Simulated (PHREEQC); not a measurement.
PHREEQC input (ion-association model, phreeqc.dat):

```
SOLUTION 1
  temp 25
  units mol/kgw
  pH 7 charge
  S(6) 0.0232
  Cu(2) 0.015
END
```

Output (species under 1e-12 mol/kgw left out):

```
Initial solution 1.

-----------------------------Solution composition------------------------------

	Elements           Molality       Moles

	Cu(2)             1.500e-02   1.500e-02
	S(6)              2.320e-02   2.320e-02

----------------------------Description of solution----------------------------

                                       pH  =   2.048      Charge balance
                                       pe  =   4.000
    Specific Conductance (µS/cm,  25°C)  = 5730
                        Density (g/cm³)  =   1.00000
                               Volume (L)  =   1.00320
                        Activity of water  =   0.999
                 Ionic strength (mol/kgw)  =   5.199e-02
                       Mass of water (kg)  =   1.000e+00
                 Total alkalinity (eq/kg)  =  -1.640e-02
                       Temperature (°C)  =  25.00
                  Electrical balance (eq)  =  -1.388e-17
 Percent error, 100*(Cat-|An|)/(Cat+|An|)  =  -0.00
                               Iterations  =   9
                                  Total H  = 1.110288e+02
                                  Total O  = 5.559902e+01

----------------------------Distribution of species----------------------------

                                               Log       Log       Log    mole V
   Species          Molality    Activity  Molality  Activity     Gamma  cm³/mol

   H+              1.052e-02   8.964e-03    -1.978    -2.048    -0.069      0.00
   OH-             1.395e-12   1.128e-12   -11.855   -11.948    -0.092     -3.87
   H2O             5.551e+01   9.993e-01     1.744    -0.000     0.000     18.07
Cu(2)         1.500e-02
   Cu+2            9.788e-03   4.675e-03    -2.009    -2.330    -0.321    -26.11
   CuSO4           5.212e-03   5.275e-03    -2.283    -2.278     0.005     13.09
   CuOH+           6.404e-09   5.211e-09    -8.194    -8.283    -0.089     (0)
   Cu2(OH)2+2      2.642e-11   1.188e-11   -10.578   -10.925    -0.347     (0)
   Cu(OH)2         1.199e-12   1.214e-12   -11.921   -11.916     0.005     (0)
S(6)          2.320e-02
   SO4-2           1.211e-02   5.527e-03    -1.917    -2.258    -0.341     15.25
   HSO4-           5.882e-03   4.817e-03    -2.231    -2.317    -0.087     40.46
   CuSO4           5.212e-03   5.275e-03    -2.283    -2.278     0.005     13.09

------------------------------Saturation indices-------------------------------

  Phase               SI** log IAP   log K(298 K,   1 atm)

  H2(g)           -12.14    -15.25   -3.10  H2
  H2O(g)           -1.50     -0.00    1.50  H2O
  O2(g)           -59.00    -61.89   -2.89  O2

**For a gas, SI = log10(fugacity). Fugacity = pressure * phi / 1 atm.
  For ideal gases, phi = 1.
```

This is a speciation only: nothing precipitates in the calculation. Species that the database lacks are ignored. Rows of some solids may be left out of the saturation table. The pe isn't typed and stays at its default of 4, so the indices of metals, sulfur and redox gases mean little.
